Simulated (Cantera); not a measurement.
Cantera run:

```python
import numpy as np
import cantera as ct

gas_names = """
    C CH CH2 CH3 CH4 CN C2 C2H C2H2,acetylene C2H2,vinylidene C2H3,vinyl CH3CN C2H4 C2H5 C2H6 CCN CNC
    C2N2 C3 C3H3,propargyl C3H4,allene C3H4,propyne C3H4,cyclo- C3H5,allyl C3H6,propylene C3H6,cyclo-
    C3H7,n-propyl C3H7,i-propyl C3H8 C4 C4H2 C4H4,1,3-cyclo- C4H6,butadiene C4H6,2-butyne C4H6,cyclo-
    C4H8,1-butene C4H8,cis2-buten C4H8,tr2-butene C4H8,isobutene C4H8,cyclo- C4H9,n-butyl C4H9,i-butyl
    C4H9,s-butyl C4H9,t-butyl C4H10,isobutane C4H10,n-butane C4N2 C5 C5H6,1,3cyclo- C5H8,cyclo-
    C5H10,1-pentene C5H10,cyclo- C5H11,pentyl C5H11,t-pentyl C5H12,n-pentane C5H12,i-pentane
    CH3C(CH3)2CH3 C6H2 C6H5,phenyl C6H6 C6H10,cyclo- C6H12,1-hexene C6H12,cyclo- C6H13,n-hexyl
    C7H7,benzyl C7H8 C7H14,1-heptene C7H15,n-heptyl C7H16,n-heptane C8H8,styrene C8H10,ethylbenz
    C8H16,1-octene C8H17,n-octyl C8H18,isooctane C8H18,n-octane C9H19,n-nonyl C10H8,naphthale
    C10H21,n-decyl C12H9,o-bipheny C12H10,bipheny H HCN HCCN HNC H2 N NH NH2 NH3 N2 N2H2 N2H4 Ti
""".split()
cond_names = """
    C(gr) C6H6(L) C7H8(L) C8H18(L),n-octa Ti(a) Ti(b) Ti(L) TiC(s) TiC(L) TiN(s) TiN(L)
""".split()


def load(file, names, dense=False):
    # The tables refer to 1 bar. Condensed volumes are neglected.
    table = {s.name: s for s in ct.Species.list_from_file(file)}
    out = []
    for n in names:
        d = dict(table[n].input_data)
        d["thermo"] = dict(d["thermo"], **{"reference-pressure": 1e5})
        if dense:
            d["equation-of-state"] = {"model": "constant-volume", "density": "1e6 g/cm^3"}
        out.append(ct.Species.from_dict(d))
    return out


gas = ct.Solution(thermo="ideal-gas", species=load("nasa_gas.yaml", gas_names))
cond = {s.name: ct.Solution(thermo="fixed-stoichiometry", species=[s], name=s.name)
        for s in load("nasa_condensed.yaml", cond_names, dense=True)}
atoms = {
    'Ti': {'Ti': 1},
    'C3H8': {'C': 3, 'H': 8},
    'N2': {'N': 2},
}
top_T = {'C(gr)': 4500}  # K; cautious upper limits of use, not melting points


def equilibrate(T, P, feed):
    n = {}
    for name, mol in feed.items():
        for a, k in atoms[name].items():
            n[a] = n.get(a, 0.0) + k * mol
    gas.TPX = T, P, n
    mass = sum(n.values()) * gas.mean_molecular_weight
    gas.equilibrate("TP")
    valid = [c for c in cond.values() if c.min_temp <= T <= top_T.get(c.name, c.max_temp)]
    mix = ct.Mixture([(gas, mass / gas.mean_molecular_weight)] + [(c, 0.0) for c in valid])
    mix.T, mix.P = T, P
    mix.equilibrate("TP", solver="vcs", rtol=1e-11, max_steps=5000)
    return mix


results = []
feed = {'Ti': 1, 'C3H8': 0.11, 'N2': 180}  # mol
T = 2073  # K
P = 4200  # Pa
mix = equilibrate(T, P, feed)
results.append((T, P, feed, dict(zip(mix.species_names, mix.species_moles))))
print(gas.report(threshold=0.001))
for i in range(1, mix.n_phases):
    print(f"{mix.phase(i).name:16s} {mix.phase_moles(i):12.5e} mol")
```

Result:

```
       temperature   2073 K
          pressure   4200 Pa
           density   0.0068092 kg/m^3
  mean mol. weight   27.943 kg/kmol
   phase of matter   gas

                          1 kg             1 kmol
                     ---------------   ---------------
          enthalpy         2.106e+06        5.8849e+07  J
   internal energy        1.4892e+06        4.1613e+07  J
           entropy             10009        2.7968e+05  J/K
    Gibbs function       -1.8642e+07       -5.2093e+08  J
 heat capacity c_p            1292.9             36128  J/K
 heat capacity c_v            995.35             27813  J/K

                      mass frac. Y      mole frac. X     chem. pot. / RT
                     ---------------   ---------------   ---------------
                H2        0.00015187         0.0021051           -28.929
                N2           0.99974           0.99722           -30.235
     [  +91 minor]        0.00010627        0.00067611

C(gr)             0.00000e+00 mol
Ti(L)             0.00000e+00 mol
TiC(s)            3.14405e-01 mol
TiN(s)            6.85454e-01 mol
```

Equilibrium computed with Cantera from the NASA thermochemical tables; the gas is ideal and each condensed phase is pure. Mutual solubility and eutectic melting of coexisting phases are not modelled. TiN, TiC: taken at fixed stoichiometry. Condensed phases not in the tables: solid solutions among these carbides, nitrides and lower oxides.
